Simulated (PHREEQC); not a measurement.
PHREEQC input (ion-association model, wateq4f.dat):

```
SOLUTION 1
  temp 75
  units mol/kgw
  pH 7 charge
  I 0.011
  K 0.011
END
```

Output (species under 1e-08 mol/kgw left out):

```
Initial solution 1.

-----------------------------Solution composition------------------------------

	Elements           Molality       Moles

	I                 1.100e-02   1.100e-02
	K                 1.100e-02   1.100e-02

----------------------------Description of solution----------------------------

                                       pH  =   6.351      Charge balance
                                       pe  =   4.000
                        Activity of water  =   1.000
                 Ionic strength (mol/kgw)  =   1.100e-02
                       Mass of water (kg)  =   1.000e+00
                 Total alkalinity (eq/kg)  =  -2.618e-16
                       Temperature (°C)  =  75.00
                  Electrical balance (eq)  =  -2.070e-16
 Percent error, 100*(Cat-|An|)/(Cat+|An|)  =  -0.00
                               Iterations  =   4
                                  Total H  = 1.110124e+02
                                  Total O  = 5.550622e+01

----------------------------Distribution of species----------------------------

                                               Log       Log       Log    mole V
   Species          Molality    Activity  Molality  Activity     Gamma  cm³/mol

   H+              4.942e-07   4.456e-07    -6.306    -6.351    -0.045      0.00
   OH-             4.942e-07   4.377e-07    -6.306    -6.359    -0.053     (0)
   H2O             5.551e+01   9.996e-01     1.744    -0.000     0.000     18.48
I             1.100e-02
   I-              1.100e-02   9.765e-03    -1.959    -2.010    -0.052     (0)
K             1.100e-02
   K+              1.100e-02   9.747e-03    -1.959    -2.011    -0.053     (0)

------------------------------Saturation indices-------------------------------

  Phase               SI** log IAP   log K(348 K,   1 atm)

  H2(g)           -20.70    -24.04   -3.34  H2
  H2O(g)           -0.40     -0.00    0.40  H2O
  O2(g)           -27.39    -30.49   -3.10  O2

**For a gas, SI = log10(fugacity). Fugacity = pressure * phi / 1 atm.
  For ideal gases, phi = 1.
```

Precipitation was switched off in this run. Constants without temperature data keep their 25 °C values here. Rows of some solids may be left out of the saturation table. The pe isn't typed and stays at its default of 4, so the indices of metals, sulfur and redox gases mean little. Solids whose constants lack an enthalpy keep their 25 °C log K in the table.
